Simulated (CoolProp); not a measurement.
The fluid at 377.83 K and 0.214 MPa flows at 1.5 m/s in a round tube of 25 mm bore and 0.25 µm roughness, fully developed (64/Re and Nu = 3.66 if laminar; Colebrook and Gnielinski if turbulent). The same conditions are run with several fluids, on thermodynamics alone (safety and materials aside).

Computed with CoolProp (reference Helmholtz-energy equation of state of each fluid (normal hydrogen: Leachman 2009; propylene: Lemmon 2013; R1234ze(E): Thol 2016)).

Task: Rank normal hydrogen, propylene, R1234ze(E) by Reynolds number, highest first.

Result: R1234ze(E) (19000), propylene (10000), normal hydrogen (491)

```json
[
 {"fluid": "normal hydrogen", "Darcy friction factor": "0.130", "pressure drop (Pa/m)": "0.805", "heat-transfer coefficient (W/(m² K))": "32.5", "mass flow (kg/h)": "0.364"},
 {"fluid": "propylene", "Darcy friction factor": "0.0309", "pressure drop (Pa/m)": "4.04", "heat-transfer coefficient (W/(m² K))": "32.1", "mass flow (kg/h)": "7.71"},
 {"fluid": "R1234ze(E)", "Darcy friction factor": "0.0262", "pressure drop (Pa/m)": "9.37", "heat-transfer coefficient (W/(m² K))": "42.1", "mass flow (kg/h)": "21.1"}
]
```

Transport values come from each fluid's own correlations; those of propylene, R1234ze(E) are estimates that may be off by 10 % or more.
